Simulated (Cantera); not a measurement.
Standard-state values (1 bar) from the NASA 1993 polynomials, evaluated with Cantera. Values are per mole of reaction as written; species without (g) are pure solids or liquids, kept so even where they would boil at 1 bar. NbO: taken at fixed stoichiometry.

Task: Between 1300 and 2000 K, where is each reaction favourable under standard conditions?
- 2 NbO2 = 2 NbO + O2(g)

Result: 
- 2 NbO2 = 2 NbO + O2(g): ΔG° is 521 kJ at 1300 K and 418 kJ at 2000 K; it stays positive (K < 1). ΔH° is 709 kJ and ΔS° 146 J/K at 2000 K.
